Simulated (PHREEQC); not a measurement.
1.4 g of hydrous ferric oxide (600 m²/g; 0.2 weak and 0.005 strong sites per Fe, Dzombak-Morel constants, diffuse double layer) in 1 kg of water with 0.1 mol/kgw of an inert sodium salt and 0.00049 mol/kgw CdCl2, at 25 °C; the pH is set by adding NaOH or the inert anion's acid. Oxygen alone is held at its pressure in air (log pO2 = -0.68). CO2 from the air is kept out. Nothing may precipitate in this run.

Model: ion-association model, wateq4f.dat, run in PHREEQC.

Q: Predict Cd sorbed (%), surface charge σ (C/m²), surface potential ψ (mV) at pH = 4, 4.5, 6, 7.5, 9.5.

A: 
| pH | Cd sorbed (%) | surface charge σ (C/m²) | surface potential ψ (mV) |
|---|---|---|---|
| 4 | 0.0 | 0.322 | 146 |
| 4.5 | 0.3 | 0.274 | 138 |
| 6 | 16.0 | 0.114 | 94 |
| 7.5 | 87.8 | 0.034 | 42 |
| 9.5 | 100.0 | -0.042 | -50 |
